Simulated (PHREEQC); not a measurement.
PHREEQC input (ion-association model, phreeqc.dat):

```
SOLUTION 1
  temp 25
  units mol/kgw
  pH 7 charge
  F 0.74
  K 0.03
  Si 1.8e-06
  P 0.00021
END
```

Output (species under 1e-08 mol/kgw left out):

```
Initial solution 1.

-----------------------------Solution composition------------------------------

	Elements           Molality       Moles

	F                 7.400e-01   7.400e-01
	K                 3.000e-02   3.000e-02
	P                 2.100e-04   2.100e-04
	Si                1.800e-06   1.800e-06

----------------------------Description of solution----------------------------

                                       pH  =   1.542      Charge balance
                                       pe  =   4.000
    Specific Conductance (µS/cm,  25°C)  = 12986
                        Density (g/cm³)  =   1.00380
                               Volume (L)  =   1.01212
                        Activity of water  =   0.987
                 Ionic strength (mol/kgw)  =   6.403e-02
                       Mass of water (kg)  =   1.000e+00
                 Total alkalinity (eq/kg)  =  -7.102e-01
                       Temperature (°C)  =  25.00
                  Electrical balance (eq)  =  -3.696e-11
 Percent error, 100*(Cat-|An|)/(Cat+|An|)  =  -0.00
                               Iterations  =  11
                                  Total H  = 1.117231e+02
                                  Total O  = 5.550706e+01

----------------------------Distribution of species----------------------------

                                               Log       Log       Log    mole V
   Species          Molality    Activity  Molality  Activity     Gamma  cm³/mol

   H+              3.403e-02   2.871e-02    -1.468    -1.542    -0.074      0.00
   H2O             5.551e+01   9.871e-01     1.744    -0.006     0.000     18.07
F             7.400e-01
   HF              6.308e-01   6.401e-01    -0.200    -0.194     0.006     12.50
   HF2-            4.526e-02   3.652e-02    -1.344    -1.437    -0.093     22.27
   F-              1.872e-02   1.487e-02    -1.728    -1.828    -0.100     -1.11
   SiF6-2          1.800e-06   7.773e-07    -5.745    -6.109    -0.365     43.41
K             3.000e-02
   K+              3.000e-02   2.388e-02    -1.523    -1.622    -0.099      9.19
P             2.100e-04
   H3PO4           1.622e-04   1.646e-04    -3.790    -3.784     0.006     47.41
   H2PO4-          4.781e-05   3.894e-05    -4.320    -4.410    -0.089     33.49
Si            1.800e-06
   SiF6-2          1.800e-06   7.773e-07    -5.745    -6.109    -0.365     43.41

------------------------------Saturation indices-------------------------------

  Phase               SI** log IAP   log K(298 K,   1 atm)

  Chalcedony      -15.61    -19.17   -3.55  SiO2
  H2(g)           -11.13    -14.23   -3.10  H2
  H2O(g)           -1.51     -0.01    1.50  H2O
  O2(g)           -61.03    -63.92   -2.89  O2
  Quartz          -15.19    -19.17   -3.98  SiO2
  SiO2(a)         -16.45    -19.17   -2.71  SiO2

**For a gas, SI = log10(fugacity). Fugacity = pressure * phi / 1 atm.
  For ideal gases, phi = 1.
```

This is a speciation only: nothing precipitates in the calculation. SiF6-2 is the database's only silicon fluoride. Rows of some solids may be left out of the saturation table. The pe isn't typed and stays at its default of 4, so the indices of metals, sulfur and redox gases mean little. The printed conductance leaves out ions that have no diffusion coefficient in the database.
